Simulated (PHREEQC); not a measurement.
Make-up at 25 °C: 0.0035 mol HCl, 5.9e-05 mol FeSO4 and 0.0035 mol Fe2(SO4)3 per kg of water. Closed to the air; pH follows from the charge balance.

All values are PHREEQC results (ion-association model, wateq4f.dat), not measurements.

Give the saturation index SI = log(IAP/K) of Melanterite (FeSO4:7H2O), Fe(OH)3(a) (Fe(OH)3), before anything precipitates. Which could form?

Melanterite -4.98; Fe(OH)3(a) -1.09. All of them are undersaturated. (pH 2.51.)

A positive SI says that a solid can form, not how fast.
